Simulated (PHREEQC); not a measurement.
1.4 g of hydrous ferric oxide (600 m²/g; 0.2 weak and 0.005 strong sites per Fe, Dzombak-Morel constants, diffuse double layer) in 1 kg of water with 0.1 mol/kgw of an inert sodium salt and 1.7e-05 mol/kgw NaAsO2 and 1.6e-05 mol/kgw NaF, at 25 °C; the pH is set by adding NaOH or the inert anion's acid. The system is closed to oxygen. No CO2 enters from the air. No solid was allowed to form.

The numbers come from PHREEQC with the ion-association model, wateq4f.dat.

```json
[
 {"pH": "3", "As sorbed (%)": "93.8", "F sorbed (%)": "91.4", "surface charge σ (C/m²)": "0.360", "surface potential ψ (mV)": "152"},
 {"pH": "3.5", "As sorbed (%)": "97.8", "F sorbed (%)": "94.0", "surface charge σ (C/m²)": "0.347", "surface potential ψ (mV)": "150"},
 {"pH": "4", "As sorbed (%)": "99.1", "F sorbed (%)": "94.3", "surface charge σ (C/m²)": "0.318", "surface potential ψ (mV)": "146"},
 {"pH": "4.5", "As sorbed (%)": "99.5", "F sorbed (%)": "93.3", "surface charge σ (C/m²)": "0.271", "surface potential ψ (mV)": "138"},
 {"pH": "5", "As sorbed (%)": "99.7", "F sorbed (%)": "90.4", "surface charge σ (C/m²)": "0.213", "surface potential ψ (mV)": "126"},
 {"pH": "5.5", "As sorbed (%)": "99.8", "F sorbed (%)": "84.8", "surface charge σ (C/m²)": "0.158", "surface potential ψ (mV)": "111"},
 {"pH": "6", "As sorbed (%)": "99.8", "F sorbed (%)": "74.5", "surface charge σ (C/m²)": "0.111", "surface potential ψ (mV)": "93"},
 {"pH": "6.5", "As sorbed (%)": "99.8", "F sorbed (%)": "58.2", "surface charge σ (C/m²)": "0.073", "surface potential ψ (mV)": "74"},
 {"pH": "7", "As sorbed (%)": "99.8", "F sorbed (%)": "37.8", "surface charge σ (C/m²)": "0.045", "surface potential ψ (mV)": "52"},
 {"pH": "7.5", "As sorbed (%)": "99.8", "F sorbed (%)": "19.8", "surface charge σ (C/m²)": "0.022", "surface potential ψ (mV)": "29"},
 {"pH": "8", "As sorbed (%)": "99.8", "F sorbed (%)": "8.7", "surface charge σ (C/m²)": "0.004", "surface potential ψ (mV)": "5"},
 {"pH": "8.5", "As sorbed (%)": "99.8", "F sorbed (%)": "3.5", "surface charge σ (C/m²)": "-0.014", "surface potential ψ (mV)": "-19"},
 {"pH": "9", "As sorbed (%)": "99.7", "F sorbed (%)": "1.4", "surface charge σ (C/m²)": "-0.034", "surface potential ψ (mV)": "-42"},
 {"pH": "9.5", "As sorbed (%)": "99.3", "F sorbed (%)": "0.6", "surface charge σ (C/m²)": "-0.060", "surface potential ψ (mV)": "-65"},
 {"pH": "10", "As sorbed (%)": "98.2", "F sorbed (%)": "0.2", "surface charge σ (C/m²)": "-0.094", "surface potential ψ (mV)": "-85"},
 {"pH": "10.5", "As sorbed (%)": "94.1", "F sorbed (%)": "0.1", "surface charge σ (C/m²)": "-0.137", "surface potential ψ (mV)": "-103"},
 {"pH": "11", "As sorbed (%)": "80.4", "F sorbed (%)": "0.0", "surface charge σ (C/m²)": "-0.190", "surface potential ψ (mV)": "-119"}
]
```

The oxide is taken as insoluble; below pH 4 it would dissolve.
